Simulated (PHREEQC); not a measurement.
A made-up water analysis in mmol/kgw, 40 °C, pH 2.49, pe 12.5: Na 3.24; K 0.0682; Ca 14.1; Mg 0.0842; Cl 38.7; S(6) 12.7; Sr 0.155; Cd 0.177.

Valence states are taken as typed.

Equilibrium calculation in PHREEQC: ion-association model, phreeqc.dat.

### Question
Give the saturation index SI = log(IAP/K) of Gypsum (CaSO4:2H2O), Celestite (SrSO4), Halite (NaCl), before anything precipitates. Which could form?

### Answer
Gypsum -0.21; Celestite -0.03; Halite -5.68. All of them are undersaturated. (pH 2.49.)

Away from 25 °C the constants follow the database's enthalpies or fits; those with neither stay at their 25 °C values.
